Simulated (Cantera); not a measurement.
Cantera run:

```python
import numpy as np
import cantera as ct

gas_names = """
    O2 N2
""".split()
cond_names = """
    B(b) BN(s) B2O3(L)
""".split()


# ... load() reads the species with a 1 bar reference pressure and builds the phases ...
species = {s.name: s for s in load("nasa_gas.yaml", gas_names) + load("nasa_condensed.yaml", cond_names)}
T = 1375
g = {n: (s.thermo.h(T) - T * s.thermo.s(T)) / (ct.gas_constant * T * np.log(10)) for n, s in species.items()}
valid = cond_names  # the entries whose range holds T


def stable(la, lb):
    # potentials (over RT ln 10) of the two non-metals from log10 p(O2) and log10 p(N2) in bar
    mu = {}
    mu["O"] = (g["O2"] + la) / 2
    mu["N"] = (g["N2"] + lb) / 2
    cost = {}
    for n in valid:
        c = species[n].composition
        cost[n] = (g[n] - sum(c.get(e, 0) * m for e, m in mu.items())) / c["B"]
    return min(cost, key=cost.get)


results = []
for lb in [1, 0.1, -0.8, -1.8, -2.7, -3.6, -4.5, -5.4, -6.3, -7.2, -8.2, -9.1, -10]:
    row = [stable(la, lb) for la in [-28, -26.6, -25.2, -23.8, -22.4, -21, -19.6, -18.2, -16.8, -15.4, -14, -12.6, -11.2, -9.8, -8.4, -7, -5.6, -4.2, -2.8, -1.4, 0]]
    results.append(row)
    print(f"{lb:6.1f}  " + " ".join(f"{valid.index(n):x}" for n in row))
print("key: " + ", ".join(f"{i:x} {n}" for i, n in enumerate(valid)))
```

It prints:

```
   1.0  1 1 1 1 1 1 1 1 1 2 2 2 2 2 2 2 2 2 2 2 2
   0.1  1 1 1 1 1 1 1 1 2 2 2 2 2 2 2 2 2 2 2 2 2
  -0.8  1 1 1 1 1 1 1 1 2 2 2 2 2 2 2 2 2 2 2 2 2
  -1.8  1 1 1 1 1 1 1 2 2 2 2 2 2 2 2 2 2 2 2 2 2
  -2.7  1 1 1 1 1 1 1 2 2 2 2 2 2 2 2 2 2 2 2 2 2
  -3.6  1 1 1 1 1 1 1 2 2 2 2 2 2 2 2 2 2 2 2 2 2
  -4.5  1 1 1 1 1 1 2 2 2 2 2 2 2 2 2 2 2 2 2 2 2
  -5.4  1 1 1 1 1 1 2 2 2 2 2 2 2 2 2 2 2 2 2 2 2
  -6.3  1 1 1 1 1 2 2 2 2 2 2 2 2 2 2 2 2 2 2 2 2
  -7.2  1 1 1 1 1 2 2 2 2 2 2 2 2 2 2 2 2 2 2 2 2
  -8.2  1 1 1 1 2 2 2 2 2 2 2 2 2 2 2 2 2 2 2 2 2
  -9.1  1 1 1 1 2 2 2 2 2 2 2 2 2 2 2 2 2 2 2 2 2
 -10.0  0 0 0 0 2 2 2 2 2 2 2 2 2 2 2 2 2 2 2 2 2
key: 0 B(b), 1 BN(s), 2 B2O3(L)
```

Standard-state values (1 bar) from the NASA 1993 polynomials, evaluated with Cantera.
